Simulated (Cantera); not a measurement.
A perfectly stirred reactor is fed with CH₄ : O₂ : N₂ = 1 : 2.11 : 6.32 (molar parts), at 22000 Pa; it is adiabatic with a 375 K inlet, and is followed from long to short residence time, starting on the burning branch (τ in s: 0.34, 0.14, 0.061, 0.026, 0.011, 0.0046, 0.0019, 0.00081, 0.00034, 0.00014, 6.1e-05).

Cantera simulation using GRI-Mech 3.0 (53 species, 325 reactions); the numbers are that mechanism's predictions, not measurements.

### Question
Predict: blow-out, bracketed by the residence times tried; x(CH₄) at τ = 0.340 s; x(O₂) at τ = 0.340 s; x(H₂O₂) at τ = 0.340 s; x(CH₂O) at τ = 0.340 s; x(H) at τ = 0.340 s; x(CH₄) at τ = 4.60 ms; x(O₂) at τ = 4.60 ms; x(H₂O₂) at τ = 4.60 ms; x(CH₂O) at τ = 4.60 ms; x(H) at τ = 4.60 ms.

### Answer
```
Property                                                                       Result
------------------------------------------------  -----------------------------------
blow-out, bracketed by the residence times tried  burning at 0.140 ms, out at 61.0 µs
x(CH₄) at τ = 0.340 s                                                         1.53e-6
x(O₂) at τ = 0.340 s                                                           0.0204
x(H₂O₂) at τ = 0.340 s                                                        5.88e-8
x(CH₂O) at τ = 0.340 s                                                        2.75e-7
x(H) at τ = 0.340 s                                                           0.00228
x(CH₄) at τ = 4.60 ms                                                         5.73e-5
x(O₂) at τ = 4.60 ms                                                           0.0312
x(H₂O₂) at τ = 4.60 ms                                                        7.71e-8
x(CH₂O) at τ = 4.60 ms                                                        8.13e-6
x(H) at τ = 4.60 ms                                                            0.0104
```
